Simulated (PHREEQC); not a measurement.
PHREEQC input (ion-association model, wateq4f.dat):

```
SOLUTION 1
  temp 25
  units mol/kgw
  pH 7 charge
  N(5) 0.36
  Pb 0.18
  S(6) 0.056
  Mg 0.027
  Cl 0.052
  Na 0.052
END
```

Output:

```
Initial solution 1.

-----------------------------Solution composition------------------------------

	Elements           Molality       Moles

	Cl                5.200e-02   5.200e-02
	Mg                2.700e-02   2.700e-02
	N(5)              3.600e-01   3.600e-01
	Na                5.200e-02   5.200e-02
	Pb                1.800e-01   1.800e-01
	S(6)              5.600e-02   5.600e-02

----------------------------Description of solution----------------------------

                                       pH  =   1.460      Charge balance
                                       pe  =   4.000
                        Activity of water  =   0.989
                 Ionic strength (mol/kgw)  =   4.646e-01
                       Mass of water (kg)  =   1.000e+00
                 Total alkalinity (eq/kg)  =  -5.800e-02
                       Temperature (°C)  =  25.00
                  Electrical balance (eq)  =   3.249e-14
 Percent error, 100*(Cat-|An|)/(Cat+|An|)  =   0.00
                               Iterations  =  10
                                  Total H  = 1.110704e+02
                                  Total O  = 5.681022e+01

----------------------------Distribution of species----------------------------

                                               Log       Log       Log    mole V
   Species          Molality    Activity  Molality  Activity     Gamma  cm³/mol

   H+              4.517e-02   3.464e-02    -1.345    -1.460    -0.115      0.00
   OH-             4.477e-13   2.858e-13   -12.349   -12.544    -0.195     (0)
   H2O             5.551e+01   9.889e-01     1.744    -0.005     0.000     18.07
Cl            5.200e-02
   Cl-             3.077e-02   1.996e-02    -1.512    -1.700    -0.188     (0)
   PbCl+           2.035e-02   1.489e-02    -1.691    -1.827    -0.136     (0)
   PbCl2           4.233e-04   4.711e-04    -3.373    -3.327     0.046     (0)
   PbCl3-          1.021e-05   7.471e-06    -4.991    -5.127    -0.136     (0)
   PbCl4-2         2.490e-07   7.139e-08    -6.604    -7.146    -0.543     (0)
H(0)          1.527e-14
   H2              7.634e-15   8.495e-15   -14.117   -14.071     0.046     (0)
Mg            2.700e-02
   Mg+2            2.330e-02   6.873e-03    -1.633    -2.163    -0.530     (0)
   MgSO4           3.700e-03   4.118e-03    -2.432    -2.385     0.046     (0)
   MgOH+           9.869e-13   7.123e-13   -12.006   -12.147    -0.142     (0)
N(5)          3.600e-01
   NO3-            2.916e-01   1.806e-01    -0.535    -0.743    -0.208     (0)
   PbNO3+          6.841e-02   5.006e-02    -1.165    -1.301    -0.136     (0)
Na            5.200e-02
   Na+             5.133e-02   3.646e-02    -1.290    -1.438    -0.149     (0)
   NaSO4-          6.711e-04   4.671e-04    -3.173    -3.331    -0.157     (0)
O(0)          0.000e+00
   O2              0.000e+00   0.000e+00   -64.294   -64.248     0.046     (0)
Pb            1.800e-01
   PbNO3+          6.841e-02   5.006e-02    -1.165    -1.301    -0.136     (0)
   Pb+2            6.535e-02   1.874e-02    -1.185    -1.727    -0.543     (0)
   PbSO4           2.420e-02   2.693e-02    -1.616    -1.570     0.046     (0)
   PbCl+           2.035e-02   1.489e-02    -1.691    -1.827    -0.136     (0)
   Pb(SO4)2-2      1.260e-03   3.613e-04    -2.900    -3.442    -0.543     (0)
   PbCl2           4.233e-04   4.711e-04    -3.373    -3.327     0.046     (0)
   PbCl3-          1.021e-05   7.471e-06    -4.991    -5.127    -0.136     (0)
   PbCl4-2         2.490e-07   7.139e-08    -6.604    -7.146    -0.543     (0)
   Pb2OH+3         7.273e-08   4.374e-09    -7.138    -8.359    -1.221     (0)
   PbOH+           1.425e-08   1.043e-08    -7.846    -7.982    -0.136     (0)
   Pb(OH)2         1.041e-16   1.158e-16   -15.983   -15.936     0.046     (0)
   Pb3(OH)4+2      2.008e-23   5.758e-24   -22.697   -23.240    -0.543     (0)
   Pb(OH)3-        5.188e-26   3.796e-26   -25.285   -25.421    -0.136     (0)
   Pb(OH)4-2       8.660e-36   2.483e-36   -35.062   -35.605    -0.543     (0)
S(6)          5.600e-02
   PbSO4           2.420e-02   2.693e-02    -1.616    -1.570     0.046     (0)
   HSO4-           1.283e-02   8.609e-03    -1.892    -2.065    -0.173     (0)
   SO4-2           1.208e-02   2.556e-03    -1.918    -2.592    -0.675     (0)
   MgSO4           3.700e-03   4.118e-03    -2.432    -2.385     0.046     (0)
   Pb(SO4)2-2      1.260e-03   3.613e-04    -2.900    -3.442    -0.543     (0)
   NaSO4-          6.711e-04   4.671e-04    -3.173    -3.331    -0.157     (0)

------------------------------Saturation indices-------------------------------

  Phase               SI** log IAP   log K(298 K,   1 atm)

  Anglesite         3.47     -4.32   -7.79  PbSO4
  Brucite         -16.09      0.75   16.84  Mg(OH)2
  Cotunnite        -0.36     -5.13   -4.77  PbCl2
  Epsomite         -2.65     -4.79   -2.14  MgSO4:7H2O
  H2(g)           -10.92    -14.07   -3.15  H2
  H2O(g)           -1.51     -0.00    1.51  H2O
  Halite           -4.72     -3.14    1.58  NaCl
  Larnakite        -2.85     -3.13   -0.28  PbO:PbSO4
  Litharge        -11.53      1.19   12.72  PbO
  Massicot        -11.72      1.19   12.91  PbO
  Minium          -59.21     14.48   73.69  Pb3O4
  Mirabilite       -4.40     -5.52   -1.11  Na2SO4:10H2O
  O2(g)           -61.36    -64.25   -2.89  O2
  Pb(OH)2          -6.97      1.18    8.15  Pb(OH)2
  Pb2O(OH)2       -23.83      2.37   26.20  PbO:Pb(OH)2
  Pb2O3           -47.75     13.29   61.04  Pb2O3
  Pb3O2SO4        -12.34     -1.94   10.40  PbSO4:2PbO
  Pb4(OH)6SO4     -21.87     -0.77   21.10  Pb4(OH)6SO4
  Pb4O3SO4        -22.85     -0.75   22.10  PbSO4:3PbO
  PbMetal         -14.00     -9.73    4.27  Pb
  PbO:0.3H2O      -11.79      1.19   12.98  PbO:0.33H2O
  Plattnerite     -37.20     12.10   49.30  PbO2
  Thenardite       -5.29     -5.47   -0.18  Na2SO4

**For a gas, SI = log10(fugacity). Fugacity = pressure * phi / 1 atm.
  For ideal gases, phi = 1.
```

Precipitation was switched off in this run. Examples of supersaturated solids here: Anglesite. Others may be too. Rows of some solids may be left out of the saturation table. The pe isn't typed and stays at its default of 4, so the indices of metals, sulfur and redox gases mean little.
